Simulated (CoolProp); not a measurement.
A single-stage vapour-compression cycle with R1234yf: evaporating at 224.15 K (dew point), condensing at 280.15 K (bubble point), superheat 2 K, subcooling 2 K, compressor efficiency 0.7, no pressure losses. Each further row changes one setting.

The numbers come from the reference Helmholtz-energy equation of state, Lemmon 2022 in CoolProp.

| case | cooling COP | pressure ratio | discharge temperature (K) | refrigerating effect (kJ/kg) | volumetric capacity (kJ/m³) |
|---|---|---|---|---|---|
| as stated | 2.16 | 10.1 | 302.9 | 125 | 306 |
| evaporating temperature 229.15 K | 2.50 | ___ | ___ | 129 | ___ |
| condensing temperature 275.15 K | 2.46 | 8.60 | ___ | 132 | ___ |
| subcooling 7 K | 2.28 | 10.1 | 302.9 | 132 | 321 |
| superheat 12 K | 2.19 | 10.1 | 313.7 | 133 | ___ |
| compressor efficiency 0.6 | 1.86 | 10.1 | 312.9 | 125 | 306 |

Problem. Some entries are withheld; supply them.

Solution. 
- evaporating temperature 229.15 K, pressure ratio: 7.81
- evaporating temperature 229.15 K, discharge temperature (K): 299.9
- evaporating temperature 229.15 K, volumetric capacity (kJ/m³): 400
- condensing temperature 275.15 K, discharge temperature (K): 297.2
- condensing temperature 275.15 K, volumetric capacity (kJ/m³): 322
- superheat 12 K, volumetric capacity (kJ/m³): 310
